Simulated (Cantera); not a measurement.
An adiabatic, constant-volume homogeneous reactor starts with C₃H₈ : O₂ : N₂ : CO₂ = 1 : 4.17 : 17.5 : 2.6 (molar parts), equivalence ratio 1.2, at 1623 K and 0.330 bar.

Cantera simulation using GRI-Mech 3.0 (53 species, 325 reactions); the numbers are that mechanism's predictions, not measurements. GRI-Mech 3.0 was tuned for natural gas; its chemistry of propane as a main component is partial and can be far from experiment.

x: mole fraction; the columns are a selection and need not sum to one.

```
t (s)     T (K)  P (bar)   x C₃H₈    x O₂   x CO₂   x CH₂    x C₂H₆   x H₂O₂    x CH₂O
--------  -----  -------  -------  ------  ------  ------  --------  -------  --------
1.00e-6    1621    0.330   0.0393   0.165   0.103       ?   4.24e-8  1.94e-8   3.46e-7
2.85e-6    1616    0.329   0.0387   0.165   0.103       ?   1.19e-6  3.61e-7   6.56e-6
8.11e-6    1603    0.327   0.0364   0.164   0.102       ?   3.80e-5  4.01e-6  0.000161
2.31e-5    1587    0.327   0.0288   0.160   0.102       ?  0.000685  6.63e-6   0.00139
6.58e-5    1786    0.388  0.00206   0.120  0.0969       ?  0.000844  2.08e-5   0.00425
0.000187   2556    0.588   <1e-12  0.0249  0.0932  <1e-12    <1e-12  8.27e-8  3.02e-10
0.000534   2663    0.608   <1e-12  0.0221  0.0984  <1e-12    <1e-12  1.10e-7  3.41e-10
0.00152    2713    0.618   <1e-12  0.0200   0.101  <1e-12    <1e-12  1.33e-7  3.77e-10
0.00433    2709    0.617   <1e-12  0.0186   0.101  <1e-12    <1e-12  1.28e-7  3.83e-10
0.0123     2706    0.616   <1e-12  0.0180   0.101  <1e-12    <1e-12  1.25e-7  3.85e-10
0.0351     2706    0.616   <1e-12  0.0180   0.101  <1e-12    <1e-12  1.25e-7  3.85e-10
0.100      2706    0.616   <1e-12  0.0180   0.101  <1e-12    <1e-12  1.25e-7  3.85e-10
```

**Question.** What belongs in the gaps?

**Answer.** 
- 1.00e-6, x CH₂: 5.84e-9
- 2.85e-6, x CH₂: 1.50e-7
- 8.11e-6, x CH₂: 1.66e-6
- 2.31e-5, x CH₂: 6.55e-6
- 6.58e-5, x CH₂: 5.53e-5
